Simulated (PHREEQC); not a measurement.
Part of a PHREEQC output (ion-association model, wateq4f.dat) (species under 1e-09 mol/kgw left out):

```
Initial solution 1.

-----------------------------Solution composition------------------------------

	Elements           Molality       Moles

	F                 4.070e-03   4.070e-03
	Na                7.700e-04   7.700e-04

----------------------------Description of solution----------------------------

                                       pH  =   3.296      Charge balance
                                       pe  =   4.000
                        Activity of water  =   1.000
                 Ionic strength (mol/kgw)  =   1.298e-03
                       Mass of water (kg)  =   1.000e+00
                 Total alkalinity (eq/kg)  =  -3.300e-03
                       Temperature (°C)  =  80.00
                  Electrical balance (eq)  =  -1.733e-18
 Percent error, 100*(Cat-|An|)/(Cat+|An|)  =  -0.00
                               Iterations  =   8
                                  Total H  = 1.110157e+02
                                  Total O  = 5.550622e+01

----------------------------Distribution of species----------------------------

                                               Log       Log       Log    mole V
   Species          Molality    Activity  Molality  Activity     Gamma  cm³/mol

   H+              5.281e-04   5.060e-04    -3.277    -3.296    -0.019      0.00
   H2O             5.551e+01   9.999e-01     1.744    -0.000     0.000     18.54
F             4.070e-03
   HF              2.752e-03   2.753e-03    -2.560    -2.560     0.000     (0)
   F-              1.282e-03   1.225e-03    -2.892    -2.912    -0.020     (0)
   HF2-            1.513e-05   1.446e-05    -4.820    -4.840    -0.020     (0)
   H2F2            2.253e-06   2.254e-06    -5.647    -5.647     0.000     (0)
   NaF             5.186e-07   5.188e-07    -6.285    -6.285     0.000     (0)
Na            7.700e-04
   Na+             7.695e-04   7.357e-04    -3.114    -3.133    -0.020     (0)
   NaF             5.186e-07   5.188e-07    -6.285    -6.285     0.000     (0)

------------------------------Saturation indices-------------------------------

  Phase               SI** log IAP   log K(353 K,   1 atm)

  H2(g)           -14.59    -17.94   -3.35  H2
  H2O(g)           -0.31     -0.00    0.31  H2O
  O2(g)           -38.40    -41.51   -3.11  O2

**For a gas, SI = log10(fugacity). Fugacity = pressure * phi / 1 atm.
  For ideal gases, phi = 1.
```

Question: What share of the F does its main species hold, and what mean charge does dissolved F carry?

Answer: HF holds 68 % of the F; over all its species the charge per F is -0.32.

No solid was allowed to form. Constants without temperature data keep their 25 °C values here. Rows of some solids may be left out of the saturation table. The pe isn't typed and stays at its default of 4, so the indices of metals, sulfur and redox gases mean little. Solids whose constants lack an enthalpy keep their 25 °C log K in the table.
